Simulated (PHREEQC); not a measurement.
## Buffer: an equilibrium model

Solution (25 °C): 3.3 mmol/kgw KH2PO4 and 0.5 mmol/kgw Na2HPO4. It is in equilibrium with CO2 at log p = 0 (atm). Otherwise closed; pH follows from the charge balance.

Model: ion-association model, wateq4f.dat, run in PHREEQC.

Each row changes one thing in this solution. No solid was allowed to form.

| case | pH | ionic strength (mol/kgw) | HCO3- (mol/kgw) | H3PO4 (mol/kgw) | HPO4-2 (mol/kgw) | NaHCO3 (mol/kgw) | SI of Nahcolite (NaHCO3) | SI of Natron (Na2CO3:10H2O) |
|---|---|---|---|---|---|---|---|---|
| as made | 4.52 | 0.00434 | 0.000538 | 1.56e-5 | 9.59e-6 | 2.63e-7 | -5.78 | -13.86 |
| diluted 5-fold with water | 4.09 | 0.000945 | 0.000192 | 8.70e-6 | 6.34e-7 | 2.02e-8 | -6.90 | -16.09 |
| KH2PO4 from 0.0033 to 0.033 mol/kgw | 4.50 | 0.0341 | 0.000558 | 0.000132 | ___ | 2.23e-7 | -5.85 | -14.00 |
| Na2HPO4 from 0.0005 to 0.00055 mol/kgw | 4.56 | 0.00444 | 0.000583 | ___ | 1.06e-5 | 3.13e-7 | -5.71 | -13.71 |
| Na2HPO4 replaced by Na2B4O7 at the same molality | 4.79 | ___ | 0.00101 | 7.23e-6 | 1.56e-5 | 4.92e-7 | -5.51 | -13.32 |
| 0.00012 mol/kgw KCl added | 4.52 | 0.00446 | 0.000538 | 1.56e-5 | 9.61e-6 | 2.62e-7 | -5.78 | -13.86 |
| Na2HPO4 replaced by Na2SeO4 at the same molality | 3.98 | ___ | 0.000157 | 4.62e-5 | 2.43e-6 | 7.59e-8 | -6.32 | -14.94 |
| 0.00031 mol/kgw NaCl added | 4.52 | 0.00465 | 0.000538 | 1.56e-5 | 9.63e-6 | 3.43e-7 | -5.67 | -13.63 |
| KH2PO4 from 0.0033 to 0.00066 mol/kgw | 4.53 | 0.00169 | 0.000533 | 4.82e-6 | 2.76e-6 | 2.74e-7 | -5.76 | -13.83 |

Q: Complete the blanks.

A: 
- KH2PO4 from 0.0033 to 0.033 mol/kgw, HPO4-2 (mol/kgw): 0.000107
- Na2HPO4 from 0.0005 to 0.00055 mol/kgw, H3PO4 (mol/kgw): 1.46e-5
- Na2HPO4 replaced by Na2B4O7 at the same molality, ionic strength (mol/kgw): 0.00433
- Na2HPO4 replaced by Na2SeO4 at the same molality, ionic strength (mol/kgw): 0.00491

H3PO4, which wateq4f.dat lacks, is added to it with the constant of phreeqc.dat.
